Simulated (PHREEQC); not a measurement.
Part of a PHREEQC output (ion-association model, wateq4f.dat) (species under 1e-09 mol/kgw left out):

```
Initial solution 1.

-----------------------------Solution composition------------------------------

	Elements           Molality       Moles

	B                 1.000e-04   1.000e-04
	Cl                3.200e-02   3.200e-02
	F                 4.000e-04   4.000e-04
	Pb                1.600e-02   1.600e-02

----------------------------Description of solution----------------------------

                                       pH  =   3.574      Charge balance
                                       pe  =   4.000
                        Activity of water  =   0.999
                 Ionic strength (mol/kgw)  =   3.705e-02
                       Mass of water (kg)  =   1.000e+00
                 Total alkalinity (eq/kg)  =  -4.000e-04
                       Temperature (°C)  =  25.00
                  Electrical balance (eq)  =   6.277e-15
 Percent error, 100*(Cat-|An|)/(Cat+|An|)  =   0.00
                               Iterations  =   8
                                  Total H  = 1.110131e+02
                                  Total O  = 5.550652e+01

----------------------------Distribution of species----------------------------

                                               Log       Log       Log    mole V
   Species          Molality    Activity  Molality  Activity     Gamma  cm³/mol

   H+              3.078e-04   2.665e-04    -3.512    -3.574    -0.063      0.00
   H2O             5.551e+01   9.993e-01     1.744    -0.000     0.000     18.07
B             1.000e-04
   H3BO3           9.991e-05   1.008e-04    -4.000    -3.997     0.004     (0)
   BF2(OH)2-       7.609e-08   6.260e-08    -7.119    -7.203    -0.085     (0)
   BF(OH)3-        1.139e-08   9.374e-09    -7.943    -8.028    -0.085     (0)
   BF3OH-          5.200e-09   4.278e-09    -8.284    -8.369    -0.085     (0)
   BF4-            1.320e-09   1.086e-09    -8.879    -8.964    -0.085     (0)
Cl            3.200e-02
   Cl-             2.632e-02   2.190e-02    -1.580    -1.660    -0.080     (0)
   PbCl+           5.365e-03   4.497e-03    -2.270    -2.347    -0.077     (0)
   PbCl2           1.547e-04   1.561e-04    -3.810    -3.807     0.004     (0)
   PbCl3-          3.238e-06   2.714e-06    -5.490    -5.566    -0.077     (0)
   PbCl4-2         5.764e-08   2.845e-08    -7.239    -7.546    -0.307     (0)
F             4.000e-04
   F-              2.812e-04   2.337e-04    -3.551    -3.631    -0.080     (0)
   HF              9.261e-05   9.340e-05    -4.033    -4.030     0.004     (0)
   PbF+            2.557e-05   2.143e-05    -4.592    -4.669    -0.077     (0)
   PbF2            1.014e-07   1.023e-07    -6.994    -6.990     0.004     (0)
   HF2-            1.008e-07   8.374e-08    -6.997    -7.077    -0.080     (0)
   BF2(OH)2-       7.609e-08   6.260e-08    -7.119    -7.203    -0.085     (0)
   H2F2            2.254e-08   2.273e-08    -7.647    -7.643     0.004     (0)
   BF(OH)3-        1.139e-08   9.374e-09    -7.943    -8.028    -0.085     (0)
   BF3OH-          5.200e-09   4.278e-09    -8.284    -8.369    -0.085     (0)
   BF4-            1.320e-09   1.086e-09    -8.879    -8.964    -0.085     (0)
Pb            1.600e-02
   Pb+2            1.045e-02   5.158e-03    -1.981    -2.287    -0.307     (0)
   PbCl+           5.365e-03   4.497e-03    -2.270    -2.347    -0.077     (0)
   PbCl2           1.547e-04   1.561e-04    -3.810    -3.807     0.004     (0)
   PbF+            2.557e-05   2.143e-05    -4.592    -4.669    -0.077     (0)
   PbCl3-          3.238e-06   2.714e-06    -5.490    -5.566    -0.077     (0)
   PbOH+           4.499e-07   3.771e-07    -6.347    -6.424    -0.077     (0)
   Pb2OH+3         2.133e-07   4.355e-08    -6.671    -7.361    -0.690     (0)
   PbF2            1.014e-07   1.023e-07    -6.994    -6.990     0.004     (0)
   PbCl4-2         5.764e-08   2.845e-08    -7.239    -7.546    -0.307     (0)

------------------------------Saturation indices-------------------------------

  Phase               SI** log IAP   log K(298 K,   1 atm)

  Cotunnite        -0.84     -5.61   -4.77  PbCl2
  H2(g)           -15.15    -18.30   -3.15  H2
  H2O(g)           -1.51     -0.00    1.51  H2O
  Litharge         -7.86      4.86   12.72  PbO
  Massicot         -8.05      4.86   12.91  PbO
  Matlockite        1.85     -7.58   -9.43  PbClF
  Minium          -43.96     29.73   73.69  Pb3O4
  O2(g)           -52.89    -55.78   -2.89  O2
  Pb(BO2)2        -10.74     -3.13    7.61  Pb(BO2)2
  Pb(OH)2          -3.29      4.86    8.15  Pb(OH)2
  Pb2O(OH)2       -16.48      9.72   26.20  PbO:Pb(OH)2
  Pb2O3           -36.17     24.87   61.04  Pb2O3
  PbF2             -2.11     -9.55   -7.44  PbF2
  PbMetal         -14.56    -10.29    4.27  Pb
  PbO:0.3H2O       -8.12      4.86   12.98  PbO:0.33H2O
  Plattnerite     -29.29     20.01   49.30  PbO2

**For a gas, SI = log10(fugacity). Fugacity = pressure * phi / 1 atm.
  For ideal gases, phi = 1.
```

**Question.** What share of the Pb does its main species hold, and what mean charge does dissolved Pb carry?

**Answer.** Pb+2 holds 65 % of the Pb; over all its species the charge per Pb is 1.64.

This is a speciation only: nothing precipitates in the calculation. Saturation is exceeded, for instance for Matlockite; the values hold only as long as no solid forms. Complexes and solids missing from the database can't appear. Real BF4- forms and hydrolyses slowly; the run takes it at equilibrium. Rows of some solids may be left out of the saturation table. The pe isn't typed and stays at its default of 4, so the indices of metals, sulfur and redox gases mean little.
